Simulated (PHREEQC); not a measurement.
PHREEQC input (ion-association model, wateq4f.dat):

```
SOLUTION 1
  temp 25
  units mol/kgw
  pH 7 charge
  C(4) 0.055
  Na 0.235
END
```

Output:

```
Initial solution 1.

-----------------------------Solution composition------------------------------

	Elements           Molality       Moles

	C(4)              5.500e-02   5.500e-02
	Na                2.350e-01   2.350e-01

----------------------------Description of solution----------------------------

                                       pH  =  12.941      Charge balance
                                       pe  =   4.000
                        Activity of water  =   0.993
                 Ionic strength (mol/kgw)  =   2.316e-01
                       Mass of water (kg)  =   1.000e+00
                 Total alkalinity (eq/kg)  =   2.350e-01
                       Total CO2 (mol/kg)  =   5.500e-02
                       Temperature (°C)  =  25.00
                  Electrical balance (eq)  =  -1.552e-09
 Percent error, 100*(Cat-|An|)/(Cat+|An|)  =  -0.00
                               Iterations  =  11
                                  Total H  = 1.111375e+02
                                  Total O  = 5.579624e+01

----------------------------Distribution of species----------------------------

                                               Log       Log       Log    mole V
   Species          Molality    Activity  Molality  Activity     Gamma  cm³/mol

   OH-             1.250e-01   8.689e-02    -0.903    -1.061    -0.158     (0)
   H+              1.445e-13   1.145e-13   -12.840   -12.941    -0.101      0.00
   H2O             5.551e+01   9.934e-01     1.744    -0.003     0.000     18.07
C(4)          5.500e-02
   NaCO3-          2.917e-02   2.150e-02    -1.535    -1.667    -0.132     (0)
   CO3-2           2.580e-02   7.621e-03    -1.588    -2.118    -0.530     (0)
   HCO3-           2.523e-05   1.860e-05    -4.598    -4.731    -0.132     (0)
   NaHCO3          1.503e-06   1.585e-06    -5.823    -5.800     0.023     (0)
   CO2             4.568e-12   4.818e-12   -11.340   -11.317     0.023     (0)
H(0)          1.758e-37
   H2              8.792e-38   9.274e-38   -37.056   -37.033     0.023     (0)
Na            2.350e-01
   Na+             2.058e-01   1.515e-01    -0.686    -0.819    -0.133     (0)
   NaCO3-          2.917e-02   2.150e-02    -1.535    -1.667    -0.132     (0)
   NaHCO3          1.503e-06   1.585e-06    -5.823    -5.800     0.023     (0)
O(0)          9.070e-19
   O2              4.535e-19   4.784e-19   -18.343   -18.320     0.023     (0)

------------------------------Saturation indices-------------------------------

  Phase               SI** log IAP   log K(298 K,   1 atm)

  CO2(g)           -9.85    -11.32   -1.47  CO2
  H2(g)           -33.88    -37.03   -3.15  H2
  H2O(g)           -1.51     -0.00    1.51  H2O
  Nahcolite        -5.00     -5.55   -0.55  NaHCO3
  Natron           -2.47     -3.79   -1.31  Na2CO3:10H2O
  O2(g)           -15.43    -18.32   -2.89  O2
  Thermonatrite    -3.88     -3.76    0.12  Na2CO3:H2O
  Trona            -8.52     -9.31   -0.80  NaHCO3:Na2CO3:2H2O

**For a gas, SI = log10(fugacity). Fugacity = pressure * phi / 1 atm.
  For ideal gases, phi = 1.
```

This is a speciation only: nothing precipitates in the calculation. Species that the database lacks are ignored. Rows of some solids may be left out of the saturation table. The pe isn't typed and stays at its default of 4, so the indices of metals, sulfur and redox gases mean little.
